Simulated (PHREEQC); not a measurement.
Part of a PHREEQC output (ion-association model, phreeqc.dat) (species under 1e-09 mol/kgw left out):

```
Initial solution 1.

-----------------------------Solution composition------------------------------

	Elements           Molality       Moles

	Ca                3.744e-04   3.744e-04
	Cl                1.888e-04   1.888e-04
	K                 1.006e-03   1.006e-03
	Mg                1.041e-03   1.041e-03
	Na                3.334e-03   3.334e-03
	S(6)              3.583e-03   3.583e-03
	Zn                1.434e-05   1.434e-05

----------------------------Description of solution----------------------------

                                       pH  =   3.660
                                       pe  =  12.300
    Specific Conductance (µS/cm,  25°C)  = 857
                        Density (g/cm³)  =   0.99751
                               Volume (L)  =   1.00300
                        Activity of water  =   1.000
                 Ionic strength (mol/kgw)  =   1.092e-02
                       Mass of water (kg)  =   1.000e+00
                 Total alkalinity (eq/kg)  =  -2.895e-04
                       Temperature (°C)  =  25.00
                  Electrical balance (eq)  =   1.342e-04
 Percent error, 100*(Cat-|An|)/(Cat+|An|)  =   1.01
                               Iterations  =   4
                                  Total H  = 1.110127e+02
                                  Total O  = 5.552055e+01

----------------------------Distribution of species----------------------------

                                               Log       Log       Log    mole V
   Species          Molality    Activity  Molality  Activity     Gamma  cm³/mol

   H+              2.403e-04   2.188e-04    -3.619    -3.660    -0.041      0.00
   H2O             5.551e+01   9.998e-01     1.744    -0.000     0.000     18.07
Ca            3.744e-04
   Ca+2            3.012e-04   1.989e-04    -3.521    -3.701    -0.180    -17.91
   CaSO4           7.314e-05   7.332e-05    -4.136    -4.135     0.001      7.50
   CaHSO4+         1.174e-07   1.054e-07    -6.930    -6.977    -0.047     (0)
Cl            1.888e-04
   Cl-             1.888e-04   1.694e-04    -3.724    -3.771    -0.047     18.14
   ZnCl+           3.608e-09   3.239e-09    -8.443    -8.490    -0.047    -13.88
K             1.006e-03
   K+              9.912e-04   8.887e-04    -3.004    -3.051    -0.047      9.07
   KSO4-           1.435e-05   1.294e-05    -4.843    -4.888    -0.045     34.17
Mg            1.041e-03
   Mg+2            7.874e-04   5.237e-04    -3.104    -3.281    -0.177    -21.60
   MgSO4           2.538e-04   2.544e-04    -3.595    -3.594     0.001      5.84
Na            3.334e-03
   Na+             3.299e-03   2.969e-03    -2.482    -2.527    -0.046     -1.37
   NaSO4-          3.421e-05   3.084e-05    -4.466    -4.511    -0.045     14.37
S(6)          3.583e-03
   SO4-2           3.154e-03   2.073e-03    -2.501    -2.683    -0.182     14.79
   MgSO4           2.538e-04   2.544e-04    -3.595    -3.594     0.001      5.84
   CaSO4           7.314e-05   7.332e-05    -4.136    -4.135     0.001      7.50
   HSO4-           4.908e-05   4.409e-05    -4.309    -4.356    -0.047     40.34
   NaSO4-          3.421e-05   3.084e-05    -4.466    -4.511    -0.045     14.37
   KSO4-           1.435e-05   1.294e-05    -4.843    -4.888    -0.045     34.17
   ZnSO4           3.444e-06   3.453e-06    -5.463    -5.462     0.001     21.71
   CaHSO4+         1.174e-07   1.054e-07    -6.930    -6.977    -0.047     (0)
   Zn(SO4)2-2      8.934e-08   5.818e-08    -7.049    -7.235    -0.186    -12.79
Zn            1.434e-05
   Zn+2            1.080e-05   7.106e-06    -4.966    -5.148    -0.182    -25.14
   ZnSO4           3.444e-06   3.453e-06    -5.463    -5.462     0.001     21.71
   Zn(SO4)2-2      8.934e-08   5.818e-08    -7.049    -7.235    -0.186    -12.79
   ZnCl+           3.608e-09   3.239e-09    -8.443    -8.490    -0.047    -13.88

------------------------------Saturation indices-------------------------------

  Phase               SI** log IAP   log K(298 K,   1 atm)

  Gypsum           -1.80     -6.38   -4.58  CaSO4:2H2O
  H2(g)           -31.97    -35.07   -3.10  H2
  H2O(g)           -1.50     -0.00    1.50  H2O
  Halite           -7.87     -6.30    1.57  NaCl
  O2(g)           -19.35    -22.24   -2.89  O2
  Sylvite          -7.72     -6.82    0.90  KCl
  Zn(OH)2(e)       -9.33      2.17   11.50  Zn(OH)2

**For a gas, SI = log10(fugacity). Fugacity = pressure * phi / 1 atm.
  For ideal gases, phi = 1.
```

**Question.** What share of the Mg does its main species hold, and what mean charge does dissolved Mg carry?

**Answer.** Mg+2 holds 76 % of the Mg; over all its species the charge per Mg is 1.51.

This is a speciation only: nothing precipitates in the calculation. Species that the database lacks are ignored. Rows of some solids may be left out of the saturation table.
